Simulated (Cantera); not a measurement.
An adiabatic, constant-volume homogeneous reactor starts with 4.49 % C2H4, 20.1 % O2, 75.4 % N2, at 1348 K and 10.0 bar.

Model: GRI-Mech 3.0 (53 species, 325 reactions), integrated in Cantera. GRI-Mech 3.0 was tuned for natural gas; its chemistry of ethylene as a main component is partial and can be far from experiment.

Problem. Predict: time of steepest temperature rise; temperature at 0.800 s; equilibrium temperature; x(O2) at 0.800 s; x(CO2) at 0.800 s; x(HCO) at 0.800 s.

Solution. 
```
Item                                                                 Value
---------------------------------  ---------------------------------------
time of steepest temperature rise                                  38.4 µs
temperature at 0.800 s                                              2913 K
equilibrium temperature                                             2913 K
x(O2) at 0.800 s                     0.0583 (gas-phase equilibrium 0.0583)
x(CO2) at 0.800 s                    0.0729 (gas-phase equilibrium 0.0729)
x(HCO) at 0.800 s                  3.55e-8 (gas-phase equilibrium 3.55e-8)
```
